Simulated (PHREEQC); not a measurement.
Part of a PHREEQC output (ion-association model, phreeqc.dat) (species under 1e-09 mol/kgw left out):

```
Initial solution 1.

-----------------------------Solution composition------------------------------

	Elements           Molality       Moles

	F                 9.600e-05   9.600e-05
	Na                9.600e-05   9.600e-05
	P                 6.700e-03   6.700e-03

----------------------------Description of solution----------------------------

                                       pH  =   2.393      Charge balance
                                       pe  =   4.000
    Specific Conductance (µS/cm,  20°C)  = 1401
                        Density (g/cm³)  =   0.99861
                               Volume (L)  =   1.00206
                        Activity of water  =   1.000
                 Ionic strength (mol/kgw)  =   4.415e-03
                       Mass of water (kg)  =   1.000e+00
                 Total alkalinity (eq/kg)  =  -6.700e-03
                       Temperature (°C)  =  20.00
                  Electrical balance (eq)  =  -2.398e-17
 Percent error, 100*(Cat-|An|)/(Cat+|An|)  =  -0.00
                               Iterations  =  10
                                  Total H  = 1.110325e+02
                                  Total O  = 5.553302e+01

----------------------------Distribution of species----------------------------

                                               Log       Log       Log    mole V
   Species          Molality    Activity  Molality  Activity     Gamma  cm³/mol

   H+              4.319e-03   4.048e-03    -2.365    -2.393    -0.028      0.00
   H2O             5.551e+01   9.998e-01     1.744    -0.000     0.000     18.05
F             9.600e-05
   HF              8.042e-05   8.050e-05    -4.095    -4.094     0.000     12.26
   F-              1.557e-05   1.449e-05    -4.808    -4.839    -0.031     -1.35
   HF2-            4.609e-09   4.293e-09    -8.336    -8.367    -0.031     21.84
Na            9.600e-05
   Na+             9.600e-05   8.949e-05    -4.018    -4.048    -0.031     -1.71
P             6.700e-03
   H2PO4-          4.399e-03   4.105e-03    -2.357    -2.387    -0.030     33.35
   H3PO4           2.301e-03   2.303e-03    -2.638    -2.638     0.000     47.12
   HPO4-2          8.089e-08   6.119e-08    -7.092    -7.213    -0.121      6.98

------------------------------Saturation indices-------------------------------

  Phase               SI** log IAP   log K(293 K,   1 atm)

  H2(g)           -12.83    -15.91   -3.09  H2
  H2O(g)           -1.63     -0.00    1.63  H2O
  O2(g)           -59.34    -62.19   -2.85  O2

**For a gas, SI = log10(fugacity). Fugacity = pressure * phi / 1 atm.
  For ideal gases, phi = 1.
```

Q: What share of the F does its main species hold, and what mean charge does dissolved F carry?

A: HF holds 84 % of the F; over all its species the charge per F is -0.16.

No solid was allowed to form. Rows of some solids may be left out of the saturation table. The pe isn't typed and stays at its default of 4, so the indices of metals, sulfur and redox gases mean little.
